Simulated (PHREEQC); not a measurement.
Part of a PHREEQC output (ion-association model, wateq4f.dat) (species under 1e-09 mol/kgw left out):

```
Initial solution 1.

-----------------------------Solution composition------------------------------

	Elements           Molality       Moles

	B                 1.100e-04   1.100e-04
	Cu(2)             6.700e-01   6.700e-01
	F                 4.400e-04   4.400e-04
	N(5)              1.560e+00   1.560e+00
	Pb                1.100e-01   1.100e-01

----------------------------Description of solution----------------------------

                                       pH  =   3.510      Charge balance
                                       pe  =   4.000
                        Activity of water  =   0.962
                 Ionic strength (mol/kgw)  =   2.136e+00
                       Mass of water (kg)  =   1.000e+00
                 Total alkalinity (eq/kg)  =  -4.400e-04
                       Temperature (°C)  =  25.00
                  Electrical balance (eq)  =   4.839e-15
 Percent error, 100*(Cat-|An|)/(Cat+|An|)  =   0.00
                               Iterations  =  11
                                  Total H  = 1.110132e+02
                                  Total O  = 6.018656e+01

----------------------------Distribution of species----------------------------

                                               Log       Log       Log    mole V
   Species          Molality    Activity  Molality  Activity     Gamma  cm³/mol

   H+              4.269e-04   3.092e-04    -3.370    -3.510    -0.140      0.00
   H2O             5.551e+01   9.619e-01     1.744    -0.017     0.000     18.07
B             1.100e-04
   H3BO3           1.099e-04   1.798e-04    -3.959    -3.745     0.214     (0)
   BF2(OH)2-       5.582e-08   2.559e-08    -7.253    -7.592    -0.339     (0)
   BF(OH)3-        1.591e-08   7.291e-09    -7.798    -8.137    -0.339     (0)
   BF3OH-          2.004e-09   9.188e-10    -8.698    -9.037    -0.339     (0)
Cu(2)         6.700e-01
   Cu+2            6.698e-01   1.142e-01    -0.174    -0.942    -0.768     (0)
   CuF+            2.003e-04   2.117e-04    -3.698    -3.674     0.024     (0)
   CuOH+           6.393e-06   3.552e-06    -5.194    -5.450    -0.255     (0)
   Cu2(OH)2+2      4.425e-06   5.520e-06    -5.354    -5.258     0.096     (0)
   Cu(OH)2         1.412e-08   2.308e-08    -7.850    -7.637     0.214     (0)
F             4.400e-04
   CuF+            2.003e-04   2.117e-04    -3.698    -3.674     0.024     (0)
   F-              1.933e-04   1.019e-04    -3.714    -3.992    -0.278     (0)
   HF              2.889e-05   4.725e-05    -4.539    -4.326     0.214     (0)
   PbF+            1.729e-05   1.828e-05    -4.762    -4.738     0.024     (0)
   BF2(OH)2-       5.582e-08   2.559e-08    -7.253    -7.592    -0.339     (0)
   HF2-            3.504e-08   1.847e-08    -7.455    -7.734    -0.278     (0)
   PbF2            2.325e-08   3.802e-08    -7.634    -7.420     0.214     (0)
   BF(OH)3-        1.591e-08   7.291e-09    -7.798    -8.137    -0.339     (0)
   H2F2            3.557e-09   5.817e-09    -8.449    -8.235     0.214     (0)
   BF3OH-          2.004e-09   9.188e-10    -8.698    -9.037    -0.339     (0)
N(5)          1.560e+00
   NO3-            1.458e+00   7.216e-01     0.164    -0.142    -0.305     (0)
   PbNO3+          1.019e-01   1.077e-01    -0.992    -0.968     0.024     (0)
Pb            1.100e-01
   PbNO3+          1.019e-01   1.077e-01    -0.992    -0.968     0.024     (0)
   Pb+2            8.087e-03   1.009e-02    -2.092    -1.996     0.096     (0)
   PbF+            1.729e-05   1.828e-05    -4.762    -4.738     0.024     (0)
   PbOH+           5.790e-07   6.120e-07    -6.237    -6.213     0.024     (0)
   Pb2OH+3         8.402e-08   1.382e-07    -7.076    -6.859     0.216     (0)
   PbF2            2.325e-08   3.802e-08    -7.634    -7.420     0.214     (0)

------------------------------Saturation indices-------------------------------

  Phase               SI** log IAP   log K(298 K,   1 atm)

  Cu(OH)2          -2.60      6.04    8.64  Cu(OH)2
  Cu2(OH)3NO3      -0.79      8.45    9.24  Cu2(OH)3NO3
  CuF2             -8.31     -8.93   -0.62  CuF2
  CuF2:2H2O        -4.41     -8.96   -4.55  CuF2:2H2O
  H2(g)           -15.02    -18.17   -3.15  H2
  H2O(g)           -1.53     -0.02    1.51  H2O
  Litharge         -7.71      5.01   12.72  PbO
  Massicot         -7.90      5.01   12.91  PbO
  Minium          -43.67     30.02   73.69  Pb3O4
  O2(g)           -53.18    -56.07   -2.89  O2
  Pb(BO2)2        -10.04     -2.43    7.61  Pb(BO2)2
  Pb(OH)2          -3.16      4.99    8.15  Pb(OH)2
  Pb2O(OH)2       -16.20     10.00   26.20  PbO:Pb(OH)2
  Pb2O3           -36.02     25.02   61.04  Pb2O3
  PbF2             -2.54     -9.98   -7.44  PbF2
  PbMetal         -14.27    -10.00    4.27  Pb
  PbO:0.3H2O       -7.98      5.00   12.98  PbO:0.33H2O
  Plattnerite     -29.29     20.01   49.30  PbO2
  Tenorite         -1.56      6.06    7.62  CuO

**For a gas, SI = log10(fugacity). Fugacity = pressure * phi / 1 atm.
  For ideal gases, phi = 1.
```

### Question
What share of the F does its main species hold, and what mean charge does dissolved F carry?

### Answer
CuF+ holds 46 % of the F; over all its species the charge per F is 0.05.

Precipitation was switched off in this run. Ionic strength above about 0.7 mol/kgw puts this run outside the model's range. Species that the database lacks are ignored. Real BF4- forms and hydrolyses slowly; the run takes it at equilibrium. Rows of some solids may be left out of the saturation table. The pe isn't typed and stays at its default of 4, so the indices of metals, sulfur and redox gases mean little.
